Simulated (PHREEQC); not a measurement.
PHREEQC input (ion-association model, phreeqc.dat):

```
SOLUTION 1
  temp 25
  units mol/kgw
  pH 7 charge
  Cl 0.188
  Mg 0.094
  S(6) 0.00038
  Na 0.00076
END
```

Output (species under 1e-08 mol/kgw left out):

```
Initial solution 1.

-----------------------------Solution composition------------------------------

	Elements           Molality       Moles

	Cl                1.880e-01   1.880e-01
	Mg                9.400e-02   9.400e-02
	Na                7.600e-04   7.600e-04
	S(6)              3.800e-04   3.800e-04

----------------------------Description of solution----------------------------

                                       pH  =   6.452      Charge balance
                                       pe  =   4.000
    Specific Conductance (µS/cm,  25°C)  = 16731
                        Density (g/cm³)  =   1.00448
                               Volume (L)  =   1.00450
                        Activity of water  =   0.995
                 Ionic strength (mol/kgw)  =   2.822e-01
                       Mass of water (kg)  =   1.000e+00
                 Total alkalinity (eq/kg)  =   7.156e-18
                       Temperature (°C)  =  25.00
                  Electrical balance (eq)  =  -6.545e-14
 Percent error, 100*(Cat-|An|)/(Cat+|An|)  =  -0.00
                               Iterations  =   5
                                  Total H  = 1.110124e+02
                                  Total O  = 5.550774e+01

----------------------------Distribution of species----------------------------

                                               Log       Log       Log    mole V
   Species          Molality    Activity  Molality  Activity     Gamma  cm³/mol

   H+              4.500e-07   3.531e-07    -6.347    -6.452    -0.105      0.00
   OH-             4.203e-08   2.853e-08    -7.376    -7.545    -0.168     -3.33
   H2O             5.551e+01   9.952e-01     1.744    -0.002     0.000     18.07
Cl            1.880e-01
   Cl-             1.880e-01   1.297e-01    -0.726    -0.887    -0.161     18.53
Mg            9.400e-02
   Mg+2            9.376e-02   2.989e-02    -1.028    -1.525    -0.497    -20.80
   MgSO4           2.385e-04   2.545e-04    -3.622    -3.594     0.028      5.84
   MgOH+           4.097e-07   3.059e-07    -6.388    -6.514    -0.127     (0)
Na            7.600e-04
   Na+             7.599e-04   5.567e-04    -3.119    -3.254    -0.135     -0.83
   NaSO4-          1.398e-07   1.014e-07    -6.855    -6.994    -0.139     18.36
S(6)          3.800e-04
   MgSO4           2.385e-04   2.545e-04    -3.622    -3.594     0.028      5.84
   SO4-2           1.414e-04   3.633e-05    -3.850    -4.440    -0.590     16.40
   NaSO4-          1.398e-07   1.014e-07    -6.855    -6.994    -0.139     18.36

------------------------------Saturation indices-------------------------------

  Phase               SI** log IAP   log K(298 K,   1 atm)

  H2(g)           -20.95    -24.05   -3.10  H2
  H2O(g)           -1.50     -0.00    1.50  H2O
  Halite           -5.71     -4.14    1.57  NaCl
  O2(g)           -41.38    -44.28   -2.89  O2

**For a gas, SI = log10(fugacity). Fugacity = pressure * phi / 1 atm.
  For ideal gases, phi = 1.
```

Precipitation was switched off in this run. Rows of some solids may be left out of the saturation table. The pe isn't typed and stays at its default of 4, so the indices of metals, sulfur and redox gases mean little.
